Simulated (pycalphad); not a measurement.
An equivalent pycalphad script:

```python
from pycalphad import Database, equilibrium, calculate, variables as v
import numpy as np
db = Database('COST507.tdb')
comps = ['AL', 'N', 'VA']
phases = ['ALN', 'FCC_A1', 'GAS', 'LIQUID']
eq = equilibrium(db, comps, phases, {v.X('N'): 0.0225, v.T: np.arange(1850, 499, -75), v.P: 101325, v.N: 1}, output=['HM', 'SM'])
```

CALPHAD calculation (pycalphad, COST 507 light-alloy database (1999)), 1 atm. These are 1990s assessments: newer ones move some temperatures and phases. Phase fractions are per mole of atoms. Kinetics are ignored, which matters at the lower temperatures.

Results at three of the temperatures:

```
T = 950.00 K, P = 101325 Pa, N = 1 mol of atoms
G = -45256 J/mol, H = 21522 J/mol, S = 70.29 J/(mol K)  (SER reference)
chemical potentials (J/mol): Al -39036, N -315494
phase             fraction      x(Al)       x(N)
LIQUID              0.9555     0.9997   0.000258
ALN                 0.0445     0.5000     0.5000
```

```
T = 875.00 K, P = 101325 Pa, N = 1 mol of atoms
G = -40722 J/mol, H = 8853 J/mol, S = 56.66 J/(mol K)  (SER reference)
chemical potentials (J/mol): Al -34404, N -315183
phase             fraction      x(Al)       x(N)
FCC_A1              0.9550     1.0000      1e-14
ALN                 0.0450     0.5000     0.5000
```

```
T = 500.00 K, P = 101325 Pa, N = 1 mol of atoms
G = -22302 J/mol, H = -2028 J/mol, S = 40.55 J/(mol K)  (SER reference)
chemical potentials (J/mol): Al -15579, N -314412
phase             fraction      x(Al)       x(N)
FCC_A1              0.9550     1.0000      1e-14
ALN                 0.0450     0.5000     0.5000
```

Changes of the phase set, refined by bisection:

```
T (K)  phases above  phases below
-----  ------------  ------------
933.3  ALN + liquid     ALN + fcc
```

Database names, with the compositions (at.%) that they take in these runs: ALN: Al 50 N 50. FCC_A1 is fcc.
